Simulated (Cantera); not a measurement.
**Gas activation for diamond growth**

An isothermal, constant-pressure homogeneous reactor starts with 1.63 % CH4, 95.7 % H2, 2.39 % CO2, 0.278 % N2, at 2400 K and 0.320 bar.

Model: GRI-Mech 3.0 (53 species, 325 reactions), integrated in Cantera.

```csv
t (s),x CH4,x H2,x CO2,x CH3,x HCO,x H2O,x O2
0.000300,0.00428,0.920,0.000235,0.00170,2.56e-7,0.0222,1.22e-8
0.00111,0.000973,0.920,9.61e-5,0.000455,1.05e-7,0.0200,1.37e-8
0.00413,0.000482,0.922,8.46e-5,0.000242,7.46e-8,0.0148,8.93e-9
0.0153,0.000157,0.924,6.07e-5,8.26e-5,5.93e-8,0.00905,3.71e-9
0.0569,2.80e-6,0.924,5.09e-5,1.50e-6,5.54e-8,0.00724,2.50e-9
0.211,2.23e-9,0.924,5.08e-5,1.20e-9,5.53e-8,0.00722,2.49e-9
0.783,2.09e-9,0.924,5.08e-5,1.13e-9,5.53e-8,0.00722,2.49e-9
2.91,2.07e-9,0.924,5.08e-5,1.11e-9,5.53e-8,0.00722,2.49e-9
10.8,2.07e-9,0.924,5.08e-5,1.11e-9,5.53e-8,0.00722,2.49e-9
40.0,2.07e-9,0.924,5.08e-5,1.11e-9,5.53e-8,0.00722,2.49e-9
```
x: mole fraction; the columns are a selection and need not sum to one.

Equilibrium at this temperature and pressure: CH4 2.37e-9, H2 0.924, CO2 5.08e-5, CH3 1.28e-9, HCO 5.53e-8, H2O 0.00722, O2 2.49e-9 (gas phase only).
